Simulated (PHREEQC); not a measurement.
PHREEQC input (Pitzer model, pitzer.dat):

```
SOLUTION 1
  temp 25
  units mol/kgw
  pH 7 charge
  S(6) 1.1
  Na 2.211
  C(4) 0.011
END
```

Output:

```
Initial solution 1.

-----------------------------Solution composition------------------------------

	Elements           Molality       Moles

	C(4)              1.100e-02   1.100e-02
	Na                2.211e+00   2.211e+00
	S(6)              1.100e+00   1.100e+00

----------------------------Description of solution----------------------------

                                       pH  =   7.592      Charge balance
                                       pe  =   4.000
    Specific Conductance (µS/cm,  25°C)  = 83559
                        Density (g/cm³)  =   1.12327
                               Volume (L)  =   1.03018
                        Activity of water  =   0.963
                 Ionic strength (mol/kgw)  =   3.311e+00
                       Mass of water (kg)  =   1.000e+00
                 Total alkalinity (eq/kg)  =   1.100e-02
                       Total CO2 (mol/kg)  =   1.100e-02
                       Temperature (°C)  =  25.00
                  Electrical balance (eq)  =  -1.055e-09
 Percent error, 100*(Cat-|An|)/(Cat+|An|)  =  -0.00
                               Iterations  =  13
                         Gamma iterations  =   4
                      Osmotic coefficient  =   0.63802
                         Density of water  =   0.99704
                                  Total H  = 1.110232e+02
                                  Total O  = 5.993908e+01

----------------------------Distribution of species----------------------------

                                                    MacInnes  MacInnes
                                MacInnes       Log       Log       Log    mole V
   Species          Molality    Activity  Molality  Activity     Gamma  cm³/mol

   OH-             7.131e-07   3.807e-07    -6.147    -6.419    -0.273      1.19
   H+              5.987e-08   2.559e-08    -7.223    -7.592    -0.369      0.00
   H2O             5.551e+01   9.625e-01     1.744    -0.017     0.000     18.07
C(4)          1.100e-02
   HCO3-           1.073e-02   3.770e-03    -1.969    -2.424    -0.454     31.91
   CO2             1.329e-04   2.200e-04    -3.877    -3.658     0.219     34.43
   CO3-2           1.324e-04   6.744e-06    -3.878    -5.171    -1.293      4.86
Na            2.211e+00
   Na+             2.211e+00   9.888e-01     0.345    -0.005    -0.349      0.57
S(6)          1.100e+00
   SO4-2           1.100e+00   3.972e-02     0.041    -1.401    -1.442     23.27
   HSO4-           1.985e-07   9.685e-08    -6.702    -7.014    -0.312     41.68

------------------------------Saturation indices-------------------------------

  Phase               SI** log IAP   log K(298 K,   1 atm)

  Burkeite         -7.23     -8.00   -0.77  Na6CO3(SO4)2
  CO2(g)           -2.19     -3.66   -1.47  CO2
  H2O(g)           -1.52     -0.02    1.50  H2O
  Mirabilite       -0.34     -1.58   -1.24  Na2SO4:10H2O
  Nahcolite        -2.03    -12.77  -10.74  NaHCO3
  Natron           -4.52     -5.35   -0.82  Na2CO3:10H2O
  Thenardite       -1.11     -1.41   -0.30  Na2SO4
  Trona            -6.60    -17.98  -11.38  Na3H(CO3)2:2H2O

**For a gas, SI = log10(fugacity). Fugacity = pressure * phi / 1 atm.
  For ideal gases, phi = 1.
```

No solid was allowed to form. Species that the database lacks are ignored. In brines, pH and single-ion activities rest on the MacInnes convention. Rows of some solids may be left out of the saturation table. The pe isn't typed and stays at its default of 4, so the indices of metals, sulfur and redox gases mean little.
